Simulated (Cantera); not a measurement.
**Reactions in the system H-Hg-O**

Source: NASA polynomial tables (part measured, part estimated), evaluated in Cantera. Values are per mole of reaction as written; species without (g) are pure solids or liquids, kept so even where they would boil at 1 bar.

OH(g) + Hg(g) = HgO + H(g)

| T (K) | ΔH° (kJ) | ΔS° (J/K) | ΔG° (kJ) | log10 K |
|---|---|---|---|---|
| 300 | 26.5 | -173.6 | 78.6 | -13.68 |
| 373 | 27.7 | -170.1 | 91.1 | -12.76 |
| 423 | 28.6 | -167.8 | 99.6 | -12.30 |
| 473 | 29.6 | -165.5 | 107.9 | -11.92 |
| 523 | 30.7 | -163.3 | 116.1 | -11.60 |
| 573 | 31.9 | -161.2 | 124.3 | -11.33 |
